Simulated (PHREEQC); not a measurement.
Model water analysis in mg/L, 10 °C, pH 6.65, pe 1.4:

```json
[
 {"constituent": "Na", "mg/L": "2100"},
 {"constituent": "K", "mg/L": "6.42"},
 {"constituent": "Ca", "mg/L": "223"},
 {"constituent": "Mg", "mg/L": "213"},
 {"constituent": "Cl", "mg/L": "3760"},
 {"constituent": "S(6) as SO4", "mg/L": "823"},
 {"constituent": "Alkalinity as HCO3", "mg/L": "6.37e-05"},
 {"constituent": "Fe(2)", "mg/L": "0.74"}
]
```

Valence states are taken as typed.

Computed with PHREEQC (ion-association model, phreeqc.dat).

Question: Give the saturation index SI = log(IAP/K) of Halite (NaCl), Sylvite (KCl), Siderite (FeCO3), before anything precipitates. Which could form?

Answer: Halite -3.81; Sylvite -5.83; Siderite -5.10. All of them are undersaturated. (pH 6.65.)

Away from 25 °C the constants follow the database's enthalpies or fits; those with neither stay at their 25 °C values.
